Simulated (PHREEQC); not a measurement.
Predominance of As at 25 °C: total As 0.0007 mol/kgw, Cl 0.041, in an inert sodium salt; pH is set by adding NaOH or an inert acid, and the ionic strength runs from 0.23 to 0.38 mol/kgw over the map. No CO2 enters from the air. The second axis is pe, inside the stability field of water, with full redox equilibrium. The run lets Arsenolite, As_native precipitate or redissolve, and no other solid.  Each point names the form that holds most of the As.

Computed with PHREEQC (ion-association model, wateq4f.dat).

Task: At pe = 15.5, how does the predominant form change with pH (grid from 1 to 4, step 1)?

Result: H3AsO4 (aq) at pH 1 to 2; H2AsO4- at pH 3 to 4.

Task: At pe = -8.5, how does the predominant form change with pH (grid from 9 to 13, step 1)?

Result: As_native (solid) at pH 9 to 10; H2AsO3- at pH 11; AsO4-3 at pH 12 to 13.

Phases and species missing from the database can't appear, and slow reactions may keep a real system off this map.  Bromine and chlorine redox is not in the database.
